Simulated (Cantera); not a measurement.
## Thermodynamics of silicon oxide and oxynitride deposition, feed TEOS + N₂O

Charge: 1 mol TEOS, a varied amount of N₂O, at 13300 Pa.

These are equilibrium values from Cantera (NASA tables, ideal gas, pure condensed phases), not measurements of a reactor. Candidate condensed phases: C, C₆H₆, C₇H₈, C₈H₁₈, H₂O, Si, SiC, SiO₂, Si₂N₂O, Si₃N₄; 151 gas species. The feed counts by its element totals alone. Mutual solubility and eutectic melting of coexisting phases are not modelled. The tables hold silica as quartz up to 1696 K and as liquid above; real silica turns to tridymite and cristobalite and melts near 1996 K. The numbers say what is thermodynamically allowed, not how fast it happens.

Task: Map the stable condensed phases over T = 1448, 1498, 1548, 1598, 1648, 1698, 1748, 1798, 1848, 1898, 1948, 1998 K and n(N₂O) in mol = 0.37, 0.43, 0.49, 0.55, 0.63, 0.72, 0.82, 0.94, 1.1, 1.2, 1.4, 1.6.

Result: 
```
T in K \ n(N₂O) in mol
         0.37 0.43 0.49 0.55 0.63 0.72 0.82 0.94  1.1  1.2  1.4  1.6
   1998     A    A    A    A    A    A    A    A    A    A    A    A
   1948     A    A    A    A    A    A    A    A    A    A    A    A
   1898     A    A    A    A    A    A    A    A    A    A    A    A
   1848     A    A    A    A    A    A    A    A    A    A    A    A
   1798     A    A    A    A    A    A    A    A    A    A    A    A
   1748     A    A    A    A    A    A    A    A    A    A    A    A
   1698     A    A    A    A    A    A    A    A    A    A    A    A
   1648     A    A    A    A    A    A    A    A    B    B    B    C
   1598     B    B    B    B    B    C    C    C    C    C    C    C
   1548     B    B    B    C    C    C    C    C    C    C    C    C
   1498     D    D    D    D    C    C    C    C    C    C    C    C
   1448     D    D    D    D    D    D    D    C    C    C    C    C
```
A: C + SiC; B: C + SiC + Si₂N₂O; C: C + Si₂N₂O; D: C + SiO₂ + Si₂N₂O.
